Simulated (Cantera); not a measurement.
Source: NASA polynomial tables (part measured, part estimated), evaluated in Cantera. Values are per mole of reaction as written; species without (g) are pure solids or liquids, kept so even where they would boil at 1 bar.

3 N2O(g) + Cr2O3 ⇌ 2 CrO3(g) + 6 N(g)

```tsv
T (K)	ΔH° (kJ)	ΔS° (J/K)	ΔG° (kJ)	log10 K
300	3140.6	712.4	2926.9	-509.61
423	___	___	___	___
623	3143.0	717.7	2695.9	-226.03
823	3142.9	717.6	2552.3	-161.99
1023	3141.3	715.9	2408.9	-123.00
1223	___	___	___	___
1423	3134.9	710.7	2123.6	-77.95
1623	3130.3	707.7	1981.7	-63.78
1823	3124.8	704.5	1840.5	-52.74
```

Question: What belongs in the gaps?

Answer: 
- 423, ΔH° (kJ): 3141.4
- 423, ΔS° (J/K): 714.5
- 423, ΔG° (kJ): 2839.2
- 423, log10 K: -350.59
- 1223, ΔH° (kJ): 3138.6
- 1223, ΔS° (J/K): 713.5
- 1223, ΔG° (kJ): 2266.0
- 1223, log10 K: -96.78
